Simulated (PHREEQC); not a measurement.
Part of a PHREEQC output (ion-association model, phreeqc.dat) (species under 1e-09 mol/kgw left out):

```
Initial solution 1.

-----------------------------Solution composition------------------------------

	Elements           Molality       Moles

	Cd                1.000e-03   1.000e-03
	Cl                2.720e-01   2.720e-01
	N(5)              6.800e-05   6.800e-05
	Na                6.800e-05   6.800e-05

----------------------------Description of solution----------------------------

                                       pH  =   0.672      Charge balance
                                       pe  =   4.000
    Specific Conductance (µS/cm,  15°C)  = 69167
                        Density (g/cm³)  =   1.00419
                               Volume (L)  =   1.00581
                        Activity of water  =   0.991
                 Ionic strength (mol/kgw)  =   2.709e-01
                       Mass of water (kg)  =   1.000e+00
                 Total alkalinity (eq/kg)  =  -2.700e-01
                       Temperature (°C)  =  15.00
                  Electrical balance (eq)  =   1.138e-11
 Percent error, 100*(Cat-|An|)/(Cat+|An|)  =   0.00
                               Iterations  =   8
                                  Total H  = 1.112824e+02
                                  Total O  = 5.550642e+01

----------------------------Distribution of species----------------------------

                                               Log       Log       Log    mole V
   Species          Molality    Activity  Molality  Activity     Gamma  cm³/mol

   H+              2.700e-01   2.129e-01    -0.569    -0.672    -0.103      0.00
   H2O             5.551e+01   9.908e-01     1.744    -0.004     0.000     18.03
Cd            1.000e-03
   CdCl+           5.730e-04   4.238e-04    -3.242    -3.373    -0.131      4.85
   CdCl2           3.015e-04   3.209e-04    -3.521    -3.494     0.027     23.14
   Cd+2            8.136e-05   2.435e-05    -4.090    -4.613    -0.524    -18.47
   CdCl3-          4.418e-05   3.268e-05    -4.355    -4.486    -0.131     78.05
   CdNO3+          5.121e-09   3.788e-09    -8.291    -8.422    -0.131     18.24
Cl            2.720e-01
   Cl-             2.707e-01   1.887e-01    -0.568    -0.724    -0.157     18.10
   CdCl+           5.730e-04   4.238e-04    -3.242    -3.373    -0.131      4.85
   CdCl2           3.015e-04   3.209e-04    -3.521    -3.494     0.027     23.14
   CdCl3-          4.418e-05   3.268e-05    -4.355    -4.486    -0.131     78.05
N(5)          6.800e-05
   NO3-            6.799e-05   4.567e-05    -4.168    -4.340    -0.173     28.85
   CdNO3+          5.121e-09   3.788e-09    -8.291    -8.422    -0.131     18.24
Na            6.800e-05
   Na+             6.800e-05   5.019e-05    -4.167    -4.299    -0.132     -1.41

------------------------------Saturation indices-------------------------------

  Phase               SI** log IAP   log K(288 K,   1 atm)

  Cd(OH)2         -16.93     -3.28   13.65  Cd(OH)2
  H2(g)            -9.38    -12.45   -3.07  H2
  H2O(g)           -1.77     -0.00    1.77  H2O
  Halite           -6.59     -5.02    1.56  NaCl
  O2(g)           -68.02    -70.83   -2.81  O2

**For a gas, SI = log10(fugacity). Fugacity = pressure * phi / 1 atm.
  For ideal gases, phi = 1.
```

**Question.** What share of the Cd does its main species hold, and what mean charge does dissolved Cd carry?

**Answer.** CdCl+ holds 57 % of the Cd; over all its species the charge per Cd is 0.69.

Precipitation was switched off in this run. Species that the database lacks are ignored. Rows of some solids may be left out of the saturation table. The pe isn't typed and stays at its default of 4, so the indices of metals, sulfur and redox gases mean little. Solids whose constants lack an enthalpy keep their 25 °C log K in the table.
